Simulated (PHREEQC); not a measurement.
PHREEQC input (ion-association model, wateq4f.dat):

```
SOLUTION_SPECIES
  PO4-3 + 3H+ = H3PO4  # constants of phreeqc.dat
    -log_k 21.721
    -delta_h -10.1 kJ
SOLUTION 1
  temp 2.6
  units mmol/kgw
  pH 7 charge
  P 7.2
  As(5) 0.031
  F 3
END
```

Output:

```
Initial solution 1.

-----------------------------Solution composition------------------------------

	Elements           Molality       Moles

	As(5)             3.100e-05   3.100e-05
	F                 3.000e-03   3.000e-03
	P                 7.200e-03   7.200e-03

----------------------------Description of solution----------------------------

                                       pH  =   2.304      Charge balance
                                       pe  =   4.000
                        Activity of water  =   1.000
                 Ionic strength (mol/kgw)  =   5.311e-03
                       Mass of water (kg)  =   1.000e+00
                 Total alkalinity (eq/kg)  =  -1.023e-02
                       Temperature (°C)  =   2.60
                  Electrical balance (eq)  =  -1.283e-16
 Percent error, 100*(Cat-|An|)/(Cat+|An|)  =  -0.00
                               Iterations  =   9
                                  Total H  = 1.110371e+02
                                  Total O  = 5.553514e+01

----------------------------Distribution of species----------------------------

                                               Log       Log       Log    mole V
   Species          Molality    Activity  Molality  Activity     Gamma  cm³/mol

   H+              5.311e-03   4.961e-03    -2.275    -2.304    -0.030      0.00
   OH-             3.206e-13   2.971e-13   -12.494   -12.527    -0.033     (0)
   H2O             5.551e+01   9.997e-01     1.744    -0.000     0.000     18.02
As(5)         3.100e-05
   H2AsO4-         1.795e-05   1.664e-05    -4.746    -4.779    -0.033     (0)
   H3AsO4          1.305e-05   1.307e-05    -4.884    -4.884     0.001     (0)
   HAsO4-2         2.822e-10   2.089e-10    -9.549    -9.680    -0.131     (0)
   AsO4-3          1.022e-19   5.192e-20   -18.991   -19.285    -0.294     (0)
F             3.000e-03
   HF              2.413e-03   2.416e-03    -2.617    -2.617     0.001     (0)
   F-              5.141e-04   4.763e-04    -3.289    -3.322    -0.033     (0)
   H2F2            3.269e-05   3.273e-05    -4.486    -4.485     0.001     (0)
   HF2-            3.746e-06   3.471e-06    -5.426    -5.460    -0.033     (0)
H(0)          4.429e-16
   H2              2.215e-16   2.217e-16   -15.655   -15.654     0.001     (0)
O(0)          0.000e+00
   O2              0.000e+00   0.000e+00   -68.889   -68.888     0.001     (0)
P             7.200e-03
   H2PO4-          4.775e-03   4.437e-03    -2.321    -2.353    -0.032     (0)
   H3PO4           2.425e-03   2.428e-03    -2.615    -2.615     0.001     (0)
   HPO4-2          6.516e-08   4.849e-08    -7.186    -7.314    -0.128     (0)
   PO4-3           5.281e-18   2.716e-18   -17.277   -17.566    -0.289     (0)

------------------------------Saturation indices-------------------------------

  Phase               SI** log IAP   log K(275 K,   1 atm)

  As2O5(cr)       -18.45     -9.77    8.68  As2O5
  H2(g)           -12.61    -15.65   -3.05  H2
  H2O(g)           -2.14     -0.00    2.14  H2O
  O2(g)           -66.20    -68.89   -2.69  O2

**For a gas, SI = log10(fugacity). Fugacity = pressure * phi / 1 atm.
  For ideal gases, phi = 1.
```

This is a speciation only: nothing precipitates in the calculation. Complexes and solids missing from the database can't appear. H3PO4, which wateq4f.dat lacks, is added to it with the constant of phreeqc.dat. At this temperature some constants are extrapolated from 25 °C, and those without enthalpy data are left unchanged. Rows of some solids may be left out of the saturation table. The pe isn't typed and stays at its default of 4, so the indices of metals, sulfur and redox gases mean little. Solids whose constants lack an enthalpy keep their 25 °C log K in the table.
